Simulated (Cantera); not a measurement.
# Thermodynamics of silicon carbide growth, feed SiH2Cl2 + C2H4 + H2

Charge: 1 mol SiH2Cl2, 0.39 mol C2H4, 1.2 mol H2.

Method: chemical equilibrium by Gibbs-energy minimisation in Cantera with the NASA 1993 tables (ideal gas, pure condensed phases). Candidate condensed phases: C, C6H6, C7H8, C8H18, Si, SiC; 109 gas species. The tables' values for SiCl3 are old estimates. Rates play no part.

Question: Map the stable condensed phases over T = 1373, 1473, 1573, 1673, 1773, 1873, 1973, 2073, 2173, 2273, 2373, 2473, 2573 K and P in Pa = 100, 240, 560, 1300, 3200, 7500, 18000, 42000, 100000.

Answer: 
```
T in K \ P in Pa
            100    240    560   1300   3200   7500  18000  42000 100000
   2573       A      A      A      A      B      B      B      B      B
   2473       A      A      A      B      B      B      B      B      B
   2373       A      A      B      B      B      B      B      B      B
   2273       B      B      B      B      B      B      B      B      B
   2173       B      B      B      C      C      C      C      C      C
   2073       C      C      C      C      C      C      C      C      C
   1973       C      C      C      C      C      C      C      C      C
   1873       C      C      C      C      C      C      C      C      C
   1773       C      C      C      C      C      C      C      C      C
   1673       C      C      C      C      C      C      C      C      C
   1573       C      C      C      C      C      C      C      C      C
   1473       C      C      C      C      C      C      C      C      C
   1373       C      C      C      C      C      C      C      C      C
```
A: C; B: C + SiC; C: SiC.
